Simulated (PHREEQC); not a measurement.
Consider water at 20 °C with 2.1 mmol/kgw KH2PO4, 16 mmol/kgw Na2HPO4 and 12 mmol/kgw NaCl. Closed to the air; pH follows from the charge balance.

Equilibrium calculation in PHREEQC: ion-association model, wateq4f.dat.

Each row changes one thing in this solution. No solid was allowed to form.

```json
[
 {"case": "as made", "pH": "7.82", "ionic strength (mol/kgw)": "0.0609", "HPO4-2 (mol/kgw)": "0.0154", "H2PO4- (mol/kgw)": "0.00210", "NaHPO4- (mol/kgw)": "0.000571", "KHPO4- (mol/kgw)": "2.69e-5"},
 {"case": "KH2PO4 from 0.0021 to 0.00042 mol/kgw", "pH": "8.51", "ionic strength (mol/kgw)": "0.0593", "HPO4-2 (mol/kgw)": "0.0154", "H2PO4- (mol/kgw)": "0.000428", "NaHPO4- (mol/kgw)": "0.000576", "KHPO4- (mol/kgw)": "5.42e-6"},
 {"case": "Na2HPO4 replaced by NaH2PO4 at the same molality", "pH": "4.63", "ionic strength (mol/kgw)": "0.0302", "HPO4-2 (mol/kgw)": "7.43e-5", "H2PO4- (mol/kgw)": "0.0180", "NaHPO4- (mol/kgw)": "2.15e-6", "KHPO4- (mol/kgw)": "1.60e-7"},
 {"case": "temperature from 20 to 80 °C", "pH": "7.66", "ionic strength (mol/kgw)": "0.0610", "HPO4-2 (mol/kgw)": "0.0154", "H2PO4- (mol/kgw)": "0.00212", "NaHPO4- (mol/kgw)": "0.000519", "KHPO4- (mol/kgw)": "2.44e-5"},
 {"case": "Na2HPO4 from 0.016 to 0.024 mol/kgw", "pH": "7.96", "ionic strength (mol/kgw)": "0.0839", "HPO4-2 (mol/kgw)": "0.0229", "H2PO4- (mol/kgw)": "0.00210", "NaHPO4- (mol/kgw)": "0.00105", "KHPO4- (mol/kgw)": "3.59e-5"},
 {"case": "temperature from 20 to 75 °C", "pH": "7.67", "ionic strength (mol/kgw)": "0.0610", "HPO4-2 (mol/kgw)": "0.0154", "H2PO4- (mol/kgw)": "0.00211", "NaHPO4- (mol/kgw)": "0.000524", "KHPO4- (mol/kgw)": "2.46e-5"},
 {"case": "KH2PO4 replaced by KI at the same molality", "pH": "9.36", "ionic strength (mol/kgw)": "0.0609", "HPO4-2 (mol/kgw)": "0.0153", "H2PO4- (mol/kgw)": "5.94e-5", "NaHPO4- (mol/kgw)": "0.000568", "KHPO4- (mol/kgw)": "2.67e-5"},
 {"case": "KH2PO4 replaced by K2SiO3 at the same molality", "pH": "10.95", "ionic strength (mol/kgw)": "0.0660", "HPO4-2 (mol/kgw)": "0.0140", "H2PO4- (mol/kgw)": "1.37e-6", "NaHPO4- (mol/kgw)": "0.000507", "KHPO4- (mol/kgw)": "4.76e-5"},
 {"case": "NaCl replaced by NaH2PO4 at the same molality", "pH": "6.99", "ionic strength (mol/kgw)": "0.0609", "HPO4-2 (mol/kgw)": "0.0154", "H2PO4- (mol/kgw)": "0.0141", "NaHPO4- (mol/kgw)": "0.000571", "KHPO4- (mol/kgw)": "2.69e-5"}
]
```

Some of these states are supersaturated (in Quartz (slow to form), for instance). H3PO4, which wateq4f.dat lacks, is added to it with the constant of phreeqc.dat. Away from 25 °C the constants follow the database's enthalpies or fits; those with neither stay at their 25 °C values.
